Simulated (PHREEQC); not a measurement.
Predominance of Fe at 25 °C: total Fe 5e-06 mol/kgw, Cl 0.00075, in an inert sodium salt; pH is set by adding NaOH or an inert acid, and the ionic strength runs from 0.10 to 0.25 mol/kgw over the map. No CO2 enters from the air. The second axis is pe, inside the stability field of water, with full redox equilibrium. The run lets Goethite, Magnetite precipitate or redissolve, and no other solid.  Each point names the form that holds most of the Fe.

Model: ion-association model, wateq4f.dat, run in PHREEQC.

Q: At pe = 15, how does the predominant form change with pH (grid from 1 to 5, step 1)?

A: Fe+3 at pH 1; Goethite (solid) at pH 2 to 5.

Q: At pe = -6, how does the predominant form change with pH (grid from 7 to 13, step 1)?

A: Fe+2 at pH 7; Magnetite (solid) at pH 8 to 12; Goethite (solid) at pH 13.

Phases and species missing from the database can't appear, and slow reactions may keep a real system off this map.  Solid Fe(OH)2 and iron metal are not in the database. Bromine and chlorine redox is not in the database.
